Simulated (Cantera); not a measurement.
What does this Cantera script print?

```python
import numpy as np
import cantera as ct

gas_names = """
    O2 F2
""".split()
cond_names = """
    Cu(cr) CuF2(L) CuO(s) Cu2O(s)
""".split()


def load(file, names, dense=False):
    # The tables refer to 1 bar. Condensed volumes are neglected.
    table = {s.name: s for s in ct.Species.list_from_file(file)}
    out = []
    for n in names:
        d = dict(table[n].input_data)
        d["thermo"] = dict(d["thermo"], **{"reference-pressure": 1e5})
        if dense:
            d["equation-of-state"] = {"model": "constant-volume", "density": "1e6 g/cm^3"}
        out.append(ct.Species.from_dict(d))
    return out


species = {s.name: s for s in load("nasa_gas.yaml", gas_names) + load("nasa_condensed.yaml", cond_names)}
T = 1325
g = {n: (s.thermo.h(T) - T * s.thermo.s(T)) / (ct.gas_constant * T * np.log(10)) for n, s in species.items()}
valid = cond_names  # the entries whose range holds T


def stable(la, lb):
    # potentials (over RT ln 10) of the two non-metals from log10 p(O2) and log10 p(F2) in bar
    mu = {}
    mu["O"] = (g["O2"] + la) / 2
    mu["F"] = (g["F2"] + lb) / 2
    cost = {}
    for n in valid:
        c = species[n].composition
        cost[n] = (g[n] - sum(c.get(e, 0) * m for e, m in mu.items())) / c["Cu"]
    return min(cost, key=cost.get)


results = []
for lb in [0, -2.2, -4.5, -6.8, -9, -11.2, -13.5, -15.8, -18]:
    row = [stable(la, lb) for la in [-27, -25.8, -24.6, -23.3, -22.1, -20.9, -19.7, -18.5, -17.3, -16, -14.8, -13.6, -12.4, -11.2, -10, -8.7, -7.5, -6.3, -5.1, -3.9, -2.7, -1.4, -0.2, 1]]
    results.append(row)
    print(f"{lb:6.1f}  " + " ".join(f"{valid.index(n):x}" for n in row))
print("key: " + ", ".join(f"{i:x} {n}" for i, n in enumerate(valid)))
```

It prints:

```
   0.0  1 1 1 1 1 1 1 1 1 1 1 1 1 1 1 1 1 1 1 1 1 1 1 1
  -2.2  1 1 1 1 1 1 1 1 1 1 1 1 1 1 1 1 1 1 1 1 1 1 1 1
  -4.5  1 1 1 1 1 1 1 1 1 1 1 1 1 1 1 1 1 1 1 1 1 1 1 1
  -6.8  1 1 1 1 1 1 1 1 1 1 1 1 1 1 1 1 1 1 1 1 1 1 1 1
  -9.0  1 1 1 1 1 1 1 1 1 1 1 1 1 1 1 1 1 1 1 1 1 1 1 1
 -11.2  1 1 1 1 1 1 1 1 1 1 1 1 1 1 1 1 1 1 1 1 1 1 1 1
 -13.5  1 1 1 1 1 1 1 1 1 1 1 1 1 1 1 1 1 1 1 1 3 3 2 2
 -15.8  0 0 0 0 0 0 0 0 0 0 0 0 0 0 0 0 0 0 3 3 3 3 2 2
 -18.0  0 0 0 0 0 0 0 0 0 0 0 0 0 0 0 0 0 0 3 3 3 3 2 2
key: 0 Cu(cr), 1 CuF2(L), 2 CuO(s), 3 Cu2O(s)
```

Cantera with NASA thermochemical tables; ideal gases at 1 bar, condensed phases pure.
